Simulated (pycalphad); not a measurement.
All values are pycalphad results on the COST 507 light-alloy database (1999) (1 atm), not direct measurements. These are 1990s assessments: newer ones move some temperatures and phases. Phase fractions are per mole of atoms.

Q: Give the equilibrium state of Si-80.61Sn (wt.%) at 597 °C.

A: DIAMOND_A4, fraction 0.504, with <0.01 Sn wt.%; LIQUID, fraction 0.496, with 99.98 Sn wt.%.

DIAMOND_A4 is diamond (Si).
